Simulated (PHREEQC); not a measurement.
Dissolve 0.049 mol H2SO4, 0.00079 mol MnSO4 and 0.19 mol MgSO4 per kg of water at 20 °C. Closed to the air; pH follows from the charge balance.

Model: ion-association model, wateq4f.dat, run in PHREEQC.

Each row changes one thing in this solution. No solid was allowed to form.

```tsv
case	pH	ionic strength (mol/kgw)	MgSO4 (mol/kgw)	Mg+2 (mol/kgw)	SO4-2 (mol/kgw)	HSO4- (mol/kgw)	SI of Epsomite (MgSO4:7H2O)	SI of Brucite (Mg(OH)2)
as made	1.57	0.396	0.0967	0.0933	0.0798	0.0630	-1.13	-15.60
H2SO4 from 0.049 to 0.0245 mol/kgw	1.88	0.370	0.100	0.0897	0.0825	0.0321	-1.12	-14.98
MnSO4 replaced by K2SO4 at the same molality	1.57	0.396	0.0968	0.0932	0.0799	0.0630	-1.13	-15.60
temperature from 20 to 65 °C	1.74	0.282	0.119	0.0706	0.0457	0.0743	-1.78	-12.71
MnSO4 from 0.00079 to 0.00158 mol/kgw	1.57	0.398	0.0968	0.0932	0.0801	0.0630	-1.13	-15.60
```

Species that the database lacks are ignored. Away from 25 °C the constants follow the database's enthalpies or fits; those with neither stay at their 25 °C values.
